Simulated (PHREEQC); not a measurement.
Part of a PHREEQC output (ion-association model, wateq4f.dat) (species under 1e-09 mol/kgw left out):

```
Initial solution 1.

-----------------------------Solution composition------------------------------

	Elements           Molality       Moles

	N(5)              1.520e-02   1.520e-02
	Na                1.120e-03   1.120e-03
	Pb                7.600e-03   7.600e-03
	S(6)              5.600e-04   5.600e-04

----------------------------Description of solution----------------------------

                                       pH  =   5.020      Charge balance
                                       pe  =   4.000
                        Activity of water  =   1.000
                 Ionic strength (mol/kgw)  =   2.170e-02
                       Mass of water (kg)  =   1.000e+00
                 Total alkalinity (eq/kg)  =   3.076e-14
                       Temperature (°C)  =  20.00
                  Electrical balance (eq)  =   4.079e-13
 Percent error, 100*(Cat-|An|)/(Cat+|An|)  =   0.00
                               Iterations  =   7
                                  Total H  = 1.110125e+02
                                  Total O  = 5.555407e+01

----------------------------Distribution of species----------------------------

                                               Log       Log       Log    mole V
   Species          Molality    Activity  Molality  Activity     Gamma  cm³/mol

   H+              1.076e-05   9.548e-06    -4.968    -5.020    -0.052      0.00
   H2O             5.551e+01   9.996e-01     1.744    -0.000     0.000     18.05
N(5)          1.520e-02
   NO3-            1.442e-02   1.241e-02    -1.841    -1.906    -0.065     (0)
   PbNO3+          7.800e-04   6.768e-04    -3.108    -3.170    -0.062     (0)
Na            1.120e-03
   Na+             1.119e-03   9.730e-04    -2.951    -3.012    -0.061     (0)
   NaSO4-          7.939e-07   6.929e-07    -6.100    -6.159    -0.059     (0)
Pb            7.600e-03
   Pb+2            6.504e-03   3.686e-03    -2.187    -2.433    -0.247     (0)
   PbNO3+          7.800e-04   6.768e-04    -3.108    -3.170    -0.062     (0)
   PbSO4           3.027e-04   3.042e-04    -3.519    -3.517     0.002     (0)
   PbOH+           8.673e-06   7.525e-06    -5.062    -5.123    -0.062     (0)
   Pb2OH+3         2.228e-06   6.210e-07    -5.652    -6.207    -0.555     (0)
   Pb(SO4)2-2      4.133e-07   2.343e-07    -6.384    -6.630    -0.247     (0)
S(6)          5.600e-04
   PbSO4           3.027e-04   3.042e-04    -3.519    -3.517     0.002     (0)
   SO4-2           2.556e-04   1.467e-04    -3.593    -3.833    -0.241     (0)
   NaSO4-          7.939e-07   6.929e-07    -6.100    -6.159    -0.059     (0)
   Pb(SO4)2-2      4.133e-07   2.343e-07    -6.384    -6.630    -0.247     (0)
   HSO4-           1.409e-07   1.224e-07    -6.851    -6.912    -0.061     (0)

------------------------------Saturation indices-------------------------------

  Phase               SI** log IAP   log K(293 K,   1 atm)

  Anglesite         1.55     -6.27   -7.82  PbSO4
  H2(g)           -18.04    -21.17   -3.13  H2
  H2O(g)           -1.64     -0.00    1.64  H2O
  Larnakite         1.54      1.34   -0.20  PbO:PbSO4
  Litharge         -5.32      7.61   12.92  PbO
  Massicot         -5.51      7.61   13.12  PbO
  Minium          -34.11     40.86   74.97  Pb3O4
  Mirabilite       -8.51     -9.86   -1.35  Na2SO4:10H2O
  O2(g)           -48.83    -51.69   -2.85  O2
  Pb(OH)2          -0.72      7.61    8.32  Pb(OH)2
  Pb2O(OH)2       -10.99     15.21   26.20  PbO:Pb(OH)2
  Pb2O3           -27.79     33.25   61.04  Pb2O3
  Pb3O2SO4         -1.71      8.95   10.66  PbSO4:2PbO
  Pb4(OH)6SO4      -4.55     16.55   21.10  Pb4(OH)6SO4
  Pb4O3SO4         -5.99     16.55   22.54  PbSO4:3PbO
  PbMetal         -14.70    -10.43    4.26  Pb
  PbO:0.3H2O       -5.37      7.61   12.98  PbO:0.33H2O
  Plattnerite     -24.54     25.65   50.18  PbO2
  Thenardite       -9.69     -9.86   -0.17  Na2SO4

**For a gas, SI = log10(fugacity). Fugacity = pressure * phi / 1 atm.
  For ideal gases, phi = 1.
```

Q: What share of the Pb does its main species hold, and what mean charge does dissolved Pb carry?

A: Pb+2 holds 86 % of the Pb; over all its species the charge per Pb is 1.82.

This is a speciation only: nothing precipitates in the calculation. Examples of supersaturated solids here: Anglesite, Larnakite. Others may be too. Rows of some solids may be left out of the saturation table. The pe isn't typed and stays at its default of 4, so the indices of metals, sulfur and redox gases mean little.
